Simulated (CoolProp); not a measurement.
A simple Rankine cycle with R1234ze(Z): condensing at 312.15 K, boiler at 1.08 MPa, turbine inlet 367.9 K, turbine efficiency 0.65, pump efficiency 0.8, no recuperator. Each further row changes one setting.

The numbers come from the reference Helmholtz-energy equation of state, Akasaka 2019 in CoolProp.

```csv
case,thermal efficiency (%),net work (kJ/kg),heat in (kJ/kg),turbine exit temperature (K),volume ratio over the turbine
as stated,7.6,17.8,232,330.5,?
turbine inlet 387.9 K,7.7,?,?,352.9,?
condensing temperature 304.15 K,8.7,21.3,243,324.9,5.32
boiler pressure 0.756 MPa,5.9,?,241,?,?
turbine efficiency 0.55,?,14.9,232,333.5,4.17
```

**Question.** Fill in the missing entries.

**Answer.** 
- as stated, volume ratio over the turbine: 4.12
- turbine inlet 387.9 K, net work (kJ/kg): 19.7
- turbine inlet 387.9 K, heat in (kJ/kg): 256
- turbine inlet 387.9 K, volume ratio over the turbine: 4.00
- boiler pressure 0.756 MPa, net work (kJ/kg): 14.2
- boiler pressure 0.756 MPa, turbine exit temperature (K): 343.0
- boiler pressure 0.756 MPa, volume ratio over the turbine: 2.75
- turbine efficiency 0.55, thermal efficiency (%): 6.4
